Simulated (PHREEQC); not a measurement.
Part of a PHREEQC output (ion-association model, wateq4f.dat) (species under 1e-09 mol/kgw left out):

```
Initial solution 1.

-----------------------------Solution composition------------------------------

	Elements           Molality       Moles

	Ba                4.000e-05   4.000e-05
	Ca                8.800e-03   8.800e-03
	Cl                6.028e-02   6.028e-02  Charge balance
	F                 1.290e-04   1.290e-04
	K                 2.320e-03   2.320e-03
	Mg                3.180e-03   3.180e-03
	Na                1.780e-01   1.780e-01
	Ni                5.020e-03   5.020e-03
	Pb                3.840e-04   3.840e-04
	S(6)              8.920e-02   8.920e-02
	Zn                3.940e-04   3.940e-04

----------------------------Description of solution----------------------------

                                       pH  =   2.160
                                       pe  =   8.300
                        Activity of water  =   0.994
                 Ionic strength (mol/kgw)  =   2.599e-01
                       Mass of water (kg)  =   1.000e+00
                 Total alkalinity (eq/kg)  =  -2.285e-02
                       Temperature (°C)  =  25.00
                  Electrical balance (eq)  =   2.937e-16
 Percent error, 100*(Cat-|An|)/(Cat+|An|)  =   0.00
                               Iterations  =   9
                                  Total H  = 1.110353e+02
                                  Total O  = 5.586302e+01

----------------------------Distribution of species----------------------------

                                               Log       Log       Log    mole V
   Species          Molality    Activity  Molality  Activity     Gamma  cm³/mol

   H+              8.784e-03   6.918e-03    -2.056    -2.160    -0.104      0.00
   H2O             5.551e+01   9.943e-01     1.744    -0.002     0.000     18.07
Ba            4.000e-05
   BaSO4           2.602e-05   2.762e-05    -4.585    -4.559     0.026     (0)
   Ba+2            1.398e-05   3.798e-06    -4.854    -5.420    -0.566     (0)
Ca            8.800e-03
   Ca+2            4.718e-03   1.414e-03    -2.326    -2.849    -0.523     (0)
   CaSO4           3.857e-03   4.095e-03    -2.414    -2.388     0.026     (0)
   CaHSO4+         2.251e-04   1.660e-04    -3.648    -3.780    -0.132     (0)
   CaF+            1.905e-07   1.395e-07    -6.720    -6.855    -0.135     (0)
Cl            6.028e-02
   Cl-             6.007e-02   4.156e-02    -1.221    -1.381    -0.160     (0)
   NiCl+           1.144e-04   8.430e-05    -3.942    -4.074    -0.132     (0)
   PbCl+           5.550e-05   4.091e-05    -4.256    -4.388    -0.132     (0)
   NiCl2           1.198e-05   1.272e-05    -4.922    -4.896     0.026     (0)
   ZnCl+           7.855e-06   5.488e-06    -5.105    -5.261    -0.156     (0)
   PbCl2           2.538e-06   2.694e-06    -5.596    -5.570     0.026     (0)
   ZnCl2           2.249e-07   2.388e-07    -6.648    -6.622     0.026     (0)
   PbCl3-          1.207e-07   8.894e-08    -6.918    -7.051    -0.132     (0)
   ZnCl3-          1.594e-08   1.114e-08    -7.798    -7.953    -0.156     (0)
   PbCl4-2         5.991e-09   1.769e-09    -8.222    -8.752    -0.530     (0)
F             1.290e-04
   HF              1.107e-04   1.175e-04    -3.956    -3.930     0.026     (0)
   F-              1.652e-05   1.132e-05    -4.782    -4.946    -0.164     (0)
   NaF             7.442e-07   7.901e-07    -6.128    -6.102     0.026     (0)
   MgF+            5.321e-07   3.782e-07    -6.274    -6.422    -0.148     (0)
   NiF+            2.475e-07   1.825e-07    -6.606    -6.739    -0.132     (0)
   CaF+            1.905e-07   1.395e-07    -6.720    -6.855    -0.135     (0)
   H2F2            3.389e-08   3.597e-08    -7.470    -7.444     0.026     (0)
   ZnF+            1.065e-08   7.849e-09    -7.973    -8.105    -0.132     (0)
   HF2-            7.446e-09   5.105e-09    -8.128    -8.292    -0.164     (0)
   PbF+            6.755e-09   4.980e-09    -8.170    -8.303    -0.132     (0)
K             2.320e-03
   K+              2.116e-03   1.464e-03    -2.675    -2.835    -0.160     (0)
   KSO4-           2.043e-04   1.492e-04    -3.690    -3.826    -0.137     (0)
Mg            3.180e-03
   MgSO4           1.619e-03   1.719e-03    -2.791    -2.765     0.026     (0)
   Mg+2            1.560e-03   5.055e-04    -2.807    -3.296    -0.489     (0)
   MgF+            5.321e-07   3.782e-07    -6.274    -6.422    -0.148     (0)
Na            1.780e-01
   Na+             1.659e-01   1.213e-01    -0.780    -0.916    -0.136     (0)
   NaSO4-          1.207e-02   8.817e-03    -1.918    -2.055    -0.137     (0)
   NaF             7.442e-07   7.901e-07    -6.128    -6.102     0.026     (0)
Ni            5.020e-03
   Ni+2            2.735e-03   8.076e-04    -2.563    -3.093    -0.530     (0)
   NiSO4           2.152e-03   2.285e-03    -2.667    -2.641     0.026     (0)
   NiCl+           1.144e-04   8.430e-05    -3.942    -4.074    -0.132     (0)
   NiCl2           1.198e-05   1.272e-05    -4.922    -4.896     0.026     (0)
   Ni(SO4)2-2      6.030e-06   1.780e-06    -5.220    -5.750    -0.530     (0)
   NiF+            2.475e-07   1.825e-07    -6.606    -6.739    -0.132     (0)
Pb            3.840e-04
   PbSO4           1.900e-04   2.018e-04    -3.721    -3.695     0.026     (0)
   Pb+2            8.375e-05   2.473e-05    -4.077    -4.607    -0.530     (0)
   PbCl+           5.550e-05   4.091e-05    -4.256    -4.388    -0.132     (0)
   Pb(SO4)2-2      5.203e-05   1.536e-05    -4.284    -4.814    -0.530     (0)
   PbCl2           2.538e-06   2.694e-06    -5.596    -5.570     0.026     (0)
   PbCl3-          1.207e-07   8.894e-08    -6.918    -7.051    -0.132     (0)
   PbF+            6.755e-09   4.980e-09    -8.170    -8.303    -0.132     (0)
   PbCl4-2         5.991e-09   1.769e-09    -8.222    -8.752    -0.530     (0)
S(6)          8.920e-02
   SO4-2           5.471e-02   1.451e-02    -1.262    -1.838    -0.576     (0)
   HSO4-           1.373e-02   9.759e-03    -1.862    -2.011    -0.148     (0)
   NaSO4-          1.207e-02   8.817e-03    -1.918    -2.055    -0.137     (0)
   CaSO4           3.857e-03   4.095e-03    -2.414    -2.388     0.026     (0)
   NiSO4           2.152e-03   2.285e-03    -2.667    -2.641     0.026     (0)
   MgSO4           1.619e-03   1.719e-03    -2.791    -2.765     0.026     (0)
   CaHSO4+         2.251e-04   1.660e-04    -3.648    -3.780    -0.132     (0)
   KSO4-           2.043e-04   1.492e-04    -3.690    -3.826    -0.137     (0)
   PbSO4           1.900e-04   2.018e-04    -3.721    -3.695     0.026     (0)
   ZnSO4           1.572e-04   1.669e-04    -3.804    -3.778     0.026     (0)
   Zn(SO4)2-2      6.666e-05   1.968e-05    -4.176    -4.706    -0.530     (0)
   Pb(SO4)2-2      5.203e-05   1.536e-05    -4.284    -4.814    -0.530     (0)
   BaSO4           2.602e-05   2.762e-05    -4.585    -4.559     0.026     (0)
   Ni(SO4)2-2      6.030e-06   1.780e-06    -5.220    -5.750    -0.530     (0)
Zn            3.940e-04
   Zn+2            1.620e-04   4.907e-05    -3.790    -4.309    -0.519     (0)
   ZnSO4           1.572e-04   1.669e-04    -3.804    -3.778     0.026     (0)
   Zn(SO4)2-2      6.666e-05   1.968e-05    -4.176    -4.706    -0.530     (0)
   ZnCl+           7.855e-06   5.488e-06    -5.105    -5.261    -0.156     (0)
   ZnCl2           2.249e-07   2.388e-07    -6.648    -6.622     0.026     (0)
   ZnCl3-          1.594e-08   1.114e-08    -7.798    -7.953    -0.156     (0)
   ZnF+            1.065e-08   7.849e-09    -7.973    -8.105    -0.132     (0)

------------------------------Saturation indices-------------------------------

  Phase               SI** log IAP   log K(298 K,   1 atm)

  Anglesite         1.34     -6.45   -7.79  PbSO4
  BaF2             -9.55    -15.31   -5.76  BaF2
  Barite            2.71     -7.26   -9.97  BaSO4
  Bianchite        -4.40     -6.16   -1.76  ZnSO4:6H2O
  Brucite         -15.82      1.02   16.84  Mg(OH)2
  Bunsenite       -11.23      1.22   12.45  NiO
  Cotunnite        -2.60     -7.37   -4.77  PbCl2
  Epsomite         -3.01     -5.15   -2.14  MgSO4:7H2O
  Fluorite         -2.14    -12.74  -10.60  CaF2
  Goslarite        -4.20     -6.16   -1.96  ZnSO4:7H2O
  Gypsum           -0.11     -4.69   -4.58  CaSO4:2H2O
  H2(g)           -20.92    -24.07   -3.15  H2
  H2O(g)           -1.51     -0.00    1.51  H2O
  Halite           -3.88     -2.30    1.58  NaCl
  Larnakite        -6.45     -6.73   -0.28  PbO:PbSO4
  Litharge        -13.01     -0.29   12.72  PbO
  Massicot        -13.20     -0.29   12.91  PbO
  Matlockite       -1.50    -10.93   -9.43  PbClF
  Minium          -53.64     20.05   73.69  Pb3O4
  Mirabilite       -2.58     -3.70   -1.11  Na2SO4:10H2O
  Morenosite       -2.59     -4.95   -2.36  NiSO4:7H2O
  Ni(OH)2          -9.58      1.22   10.80  Ni(OH)2
  Ni4(OH)6SO4     -33.26     -1.26   32.00  Ni4(OH)6SO4
  O2(g)           -41.35    -44.24   -2.89  O2
  Pb(OH)2          -8.44     -0.29    8.15  Pb(OH)2
  Pb2O(OH)2       -26.78     -0.58   26.20  PbO:Pb(OH)2
  Pb2O3           -40.70     20.34   61.04  Pb2O3
  Pb3O2SO4        -17.42     -7.02   10.40  PbSO4:2PbO
  Pb4(OH)6SO4     -28.42     -7.32   21.10  Pb4(OH)6SO4
  Pb4O3SO4        -29.41     -7.31   22.10  PbSO4:3PbO
  PbF2             -7.06    -14.50   -7.44  PbF2
  PbMetal         -25.48    -21.21    4.27  Pb
  PbO:0.3H2O      -13.27     -0.29   12.98  PbO:0.33H2O
  Plattnerite     -28.67     20.63   49.30  PbO2
  Portlandite     -21.33      1.47   22.80  Ca(OH)2
  Retgersite       -2.91     -4.95   -2.04  NiSO4:6H2O
  Thenardite       -3.49     -3.67   -0.18  Na2SO4
  Zincite(c)      -11.13      0.01   11.14  ZnO
  Zincosite        -9.16     -6.15    3.01  ZnSO4
  Zn(OH)2-a       -12.44      0.01   12.45  Zn(OH)2
  Zn(OH)2-b       -11.74      0.01   11.75  Zn(OH)2
  Zn(OH)2-c       -12.19      0.01   12.20  Zn(OH)2
  Zn(OH)2-e       -11.49      0.01   11.50  Zn(OH)2
  Zn(OH)2-g       -11.70      0.01   11.71  Zn(OH)2
  Zn2(OH)2SO4     -13.64     -6.14    7.50  Zn2(OH)2SO4
  Zn2(OH)3Cl      -18.73     -3.53   15.20  Zn2(OH)3Cl
  Zn3O(SO4)2      -31.31    -12.29   19.02  ZnO:2ZnSO4
  Zn4(OH)6SO4     -34.53     -6.13   28.40  Zn4(OH)6SO4
  Zn5(OH)8Cl2     -45.55     -7.05   38.50  Zn5(OH)8Cl2
  ZnCl2           -14.10     -7.07    7.03  ZnCl2
  ZnF2            -12.68    -14.20   -1.52  ZnF2
  ZnMetal         -46.67    -20.91   25.76  Zn
  ZnO(a)          -11.30      0.01   11.31  ZnO
  ZnSO4:H2O        -5.58     -6.15   -0.57  ZnSO4:H2O

**For a gas, SI = log10(fugacity). Fugacity = pressure * phi / 1 atm.
  For ideal gases, phi = 1.
```

Problem. What share of the Pb does its main species hold, and what mean charge does dissolved Pb carry?

Solution. PbSO4 holds 49 % of the Pb; over all its species the charge per Pb is 0.31.

This is a speciation only: nothing precipitates in the calculation. The solution is supersaturated, for example in Barite, Anglesite, so a real one may precipitate; this is no full list. Species that the database lacks are ignored. Rows of some solids may be left out of the saturation table.
